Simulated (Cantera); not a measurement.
Cantera run:

```python
import numpy as np
import cantera as ct

gas_names = """
    C CCL CCL2 CCL3 CCL4 CH CHCL CHCL3 CH2 CH2CL2 CH3 CH3CL CH4 C2 C2CL2 C2CL4 C2CL6 C2H C2HCL
    C2H2,acetylene C2H2,vinylidene C2H3,vinyl C2H4 C2H5 C2H6 C3 C3H3,propargyl C3H4,allene C3H4,propyne
    C3H4,cyclo- C3H5,allyl C3H6,propylene C3H6,cyclo- C3H7,n-propyl C3H7,i-propyl C3H8 C4 C4H2
    C4H4,1,3-cyclo- C4H6,butadiene C4H6,2-butyne C4H6,cyclo- C4H8,1-butene C4H8,cis2-buten
    C4H8,tr2-butene C4H8,isobutene C4H8,cyclo- C4H9,n-butyl C4H9,i-butyl C4H9,s-butyl C4H9,t-butyl
    C4H10,isobutane C4H10,n-butane C5 C5H6,1,3cyclo- C5H8,cyclo- C5H10,1-pentene C5H10,cyclo-
    C5H11,pentyl C5H11,t-pentyl C5H12,n-pentane C5H12,i-pentane CH3C(CH3)2CH3 C6H2 C6H5,phenyl C6H6
    C6H10,cyclo- C6H12,1-hexene C6H12,cyclo- C6H13,n-hexyl C7H7,benzyl C7H8 C7H14,1-heptene
    C7H15,n-heptyl C7H16,n-heptane C8H8,styrene C8H10,ethylbenz C8H16,1-octene C8H17,n-octyl
    C8H18,isooctane C8H18,n-octane C9H19,n-nonyl C10H8,naphthale C10H21,n-decyl C12H9,o-bipheny
    C12H10,bipheny CL CL2 H HCL H2
""".split()
cond_names = """
    C(gr) C6H6(L) C7H8(L) C8H18(L),n-octa
""".split()


def load(file, names, dense=False):
    # The tables refer to 1 bar. Condensed volumes are neglected.
    table = {s.name: s for s in ct.Species.list_from_file(file)}
    out = []
    for n in names:
        d = dict(table[n].input_data)
        d["thermo"] = dict(d["thermo"], **{"reference-pressure": 1e5})
        if dense:
            d["equation-of-state"] = {"model": "constant-volume", "density": "1e6 g/cm^3"}
        out.append(ct.Species.from_dict(d))
    return out


gas = ct.Solution(thermo="ideal-gas", species=load("nasa_gas.yaml", gas_names))
cond = {s.name: ct.Solution(thermo="fixed-stoichiometry", species=[s], name=s.name)
        for s in load("nasa_condensed.yaml", cond_names, dense=True)}
atoms = {
    'CCl4': {'C': 1, 'CL': 4},
    'H2': {'H': 2},
}
top_T = {'C(gr)': 4500}  # K; cautious upper limits of use, not melting points


def equilibrate(T, P, feed):
    n = {}
    for name, mol in feed.items():
        for a, k in atoms[name].items():
            n[a] = n.get(a, 0.0) + k * mol
    gas.TPX = T, P, n
    mass = sum(n.values()) * gas.mean_molecular_weight
    gas.equilibrate("TP")
    valid = [c for c in cond.values() if c.min_temp <= T <= top_T.get(c.name, c.max_temp)]
    mix = ct.Mixture([(gas, mass / gas.mean_molecular_weight)] + [(c, 0.0) for c in valid])
    mix.T, mix.P = T, P
    mix.equilibrate("TP", solver="vcs", rtol=1e-11, max_steps=5000)
    return mix


results = []
T = 2198  # K
P = 11000  # Pa
for m in [0.62, 1, 1.6, 2.7, 4.4, 7.1, 12]:
    feed = {'CCl4': 1, 'H2': m}  # mol
    mix = equilibrate(T, P, feed)
    results.append((T, P, feed, dict(zip(mix.species_names, mix.species_moles))))
    x = sorted(zip(gas.X, gas.species_names), reverse=True)
    print(f"T = {T:g} K  P = {P:g} Pa  n(H2) = {m:g} mol  gas = {mix.phase_moles(0):.4g} mol")
    print("   x: " + "  ".join(f"{s} {v:.3e}" for v, s in x if v > 1e-06))
    print("   condensed (mol): " + ("  ".join(f"{mix.phase(i).name} {mix.phase_moles(i):.4g}"
          for i in range(1, mix.n_phases) if mix.phase_moles(i) > 1e-12) or "none"))
```

Output:

```
T = 2198 K  P = 11000 Pa  n(H2) = 0.62 mol  gas = 3.913 mol
   x: CL 6.609e-01  HCL 3.167e-01  CL2 2.221e-02  H 9.831e-05  C2CL2 4.578e-05  H2 3.429e-05  C2HCL 5.269e-06  CCL2 4.885e-06
   condensed (mol): C(gr) 0.9996
T = 2198 K  P = 11000 Pa  n(H2) = 1 mol  gas = 3.955 mol
   x: HCL 5.052e-01  CL 4.826e-01  CL2 1.184e-02  H 2.148e-04  H2 1.637e-04  C2CL2 2.440e-05  C2HCL 8.405e-06  CCL2 2.604e-06
   condensed (mol): C(gr) 0.9997
T = 2198 K  P = 11000 Pa  n(H2) = 1.6 mol  gas = 4.004 mol
   x: HCL 7.937e-01  CL 2.011e-01  H2 2.325e-03  CL2 2.057e-03  H 8.096e-04  C2HCL 1.320e-05  C2H2,acetylene 5.893e-06  C2CL2 4.240e-06
   condensed (mol): C(gr) 0.9998
T = 2198 K  P = 11000 Pa  n(H2) = 2.7 mol  gas = 4.776 mol
   x: HCL 8.123e-01  H2 1.555e-01  CL 2.517e-02  H 6.621e-03  C2H2,acetylene 3.941e-04  CL2 3.222e-05  C2HCL 1.351e-05
   condensed (mol): C(gr) 0.9961
T = 2198 K  P = 11000 Pa  n(H2) = 4.4 mol  gas = 6.472 mol
   x: HCL 6.058e-01  H2 3.708e-01  CL 1.216e-02  H 1.022e-02  C2H2,acetylene 9.399e-04  C2HCL 1.008e-05  CL2 7.515e-06  CH4 3.994e-06  CH3 2.110e-06
   condensed (mol): C(gr) 0.9876
T = 2198 K  P = 11000 Pa  n(H2) = 7.1 mol  gas = 9.19 mol
   x: H2 5.509e-01  HCL 4.282e-01  H 1.246e-02  CL 7.050e-03  C2H2,acetylene 1.396e-03  CH4 8.813e-06  C2HCL 7.124e-06  CH3 3.820e-06  CL2 2.528e-06  C4H2 1.441e-06  C2H 1.088e-06
   condensed (mol): C(gr) 0.974
T = 2198 K  P = 11000 Pa  n(H2) = 12 mol  gas = 14.13 mol
   x: H2 7.010e-01  HCL 2.790e-01  H 1.406e-02  CL 4.073e-03  C2H2,acetylene 1.777e-03  CH4 1.427e-05  CH3 5.484e-06  C2HCL 4.642e-06  C4H2 1.834e-06  C2H 1.227e-06
   condensed (mol): C(gr) 0.9492
```

Cantera equilibrium calculation (NASA polynomials, part measured and part estimated; ideal gas, pure solids and liquids).
